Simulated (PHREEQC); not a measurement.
**Brine: an equilibrium model**

A solution holds 0.74 mol K2CO3, 0.29 mol K2SO4 and 0.0019 mol MgCl2 per kg of water, at 25 °C. Closed to the air; pH follows from the charge balance.

Model: Pitzer model, pitzer.dat, run in PHREEQC.

| Property | Value |
|---|---|
| pH | 11.79 |
| ionic strength | 3.09 mol/kgw |
| activity of water | 0.958 |
| density | 1.114 g/cm³ |
| osmotic coefficient | 0.771 |
| total alkalinity | 1480 meq/kg |

```tsv
species	molality	activity	log γ
K+	2.06	0.920	-0.350
CO3-2	0.733	0.0913	-0.904
SO4-2	0.290	0.0157	-1.266
HCO3-	0.00633	0.00321	-0.294
OH-	0.00630	0.00601	-0.020
Cl-	0.00380	0.00217	-0.244
Mg+2	0.00113	9.53e-6	-2.072
MgCO3	0.000738	0.000738	0.000
MgOH+	3.57e-5	8.79e-6	-0.608
CO2	9.21e-9	1.19e-8	0.110
```

This is a speciation only: nothing precipitates in the calculation. The solution is supersaturated, for example in Brucite, Magnesite (slow to form), so a real one may precipitate; this is no full list. In brines, pH and single-ion activities rest on the MacInnes convention.
